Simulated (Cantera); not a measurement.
Charge: 1 mol CHF₃, 0.66 mol HCl, at 1675 K and 1.65 Torr.

These are equilibrium values from Cantera (NASA tables, ideal gas, pure condensed phases), not measurements of a reactor. Candidate condensed phases: C, C₆H₆, C₇H₈, C₈H₁₈; 118 gas species. Gases not in the tables: C₂F₆ and larger saturated fluorocarbons. Equilibrium is a limit: real reactors are often held back by kinetics, nucleation or transport.

Base state: HF 0.621, Cl 0.232, CF₄ 0.127, HCl 0.00956, Cl₂ 0.00420, CF₂ 0.00335, F 0.00165, CClF₃ 0.000405 (mole fractions); condensed: C(graphite).

Problem. What changes in the equilibrium state with this change: temperature from 1675 K to 1473.15 K?

Solution. 
| species | before | after |
|---|---|---|
| HF | 0.621 | 0.622 |
| Cl | 0.232 | 0.169 |
| CF₄ | 0.127 | 0.142 |
| HCl | 0.00956 | 0.0390 |
| Cl₂ | 0.00420 | 0.0267 |
| F | 0.00165 | 7.51e-5 |
| CF₂ | 0.00335 | 0.000228 |
| CF₃ | 0.000205 | 2.41e-5 |
| CClF₃ | 0.000405 | 0.00117 |
| ClF | 5.96e-5 | 2.56e-5 |
| C(graphite), mol | 0.655 | 0.640 |

Problem. What changes in the equilibrium state with this change: HCl from 0.66 to 0.2 mol?

Solution. 
| species | before | after |
|---|---|---|
| HF | 0.621 | 0.645 |
| CF₄ | 0.127 | 0.241 |
| Cl | 0.232 | 0.102 |
| Cl₂ | 0.00420 | 0.000817 |
| HCl | 0.00956 | 0.00373 |
| ClF | 5.96e-5 | 3.09e-5 |
| C(graphite), mol | 0.655 | 0.545 |
